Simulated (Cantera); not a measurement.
Standard-state values (1 bar) from the NASA 1993 polynomials, evaluated with Cantera. Values are per mole of reaction as written; species without (g) are pure solids or liquids, kept so even where they would boil at 1 bar.

Mg + NO2(g) → NO(g) + MgO, with ΔH° = -544.2 kJ and ΔS° = -35.0 J/K at 300 K.

Task: How far is the shortcut ΔG° ≈ ΔH°(300 K) − T·ΔS°(300 K) from the full temperature-dependent value at 573, 773, 973, 1173, 1373, 1573 K?

Result: 
```csv
T (K),shortcut (kJ),full (kJ),difference (kJ),difference in log10 K,condensed phases
573,-524.1,-524.7,0.5,-0.05,"Mg(s), MgO(s)"
773,-517.1,-518.5,1.4,-0.09,"Mg(s), MgO(s)"
973,-510.1,-511.9,1.8,-0.10,"Mg(l), MgO(s)"
1173,-503.1,-504.0,0.9,-0.04,"Mg(l), MgO(s)"
1373,-496.1,-496.0,-0.2,0.01,"Mg(l), MgO(s)"
1573,-489.1,-487.9,-1.2,0.04,"Mg(l), MgO(s)"
```
The shortcut ignores heat capacities and the phase changes listed.
